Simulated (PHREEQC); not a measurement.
**Brine**

Consider water at 25 °C with 4 mol NaOH, 0.025 mol K2SO4 and 0.63 mol NaCl per kg of water. Closed to the air; pH follows from the charge balance.

The numbers come from PHREEQC with the Pitzer model, pitzer.dat.

Question: Give the saturation index SI = log(IAP/K) of Arcanite (K2SO4), Sylvite (KCl), Mirabilite (Na2SO4:10H2O), Halite (NaCl), before anything precipitates. Which could form?

Answer: Arcanite -4.02; Sylvite -2.60; Mirabilite -1.81; Halite -1.42. All of them are undersaturated. (pH 14.71.)

In brines, pH and single-ion activities rest on the MacInnes convention.
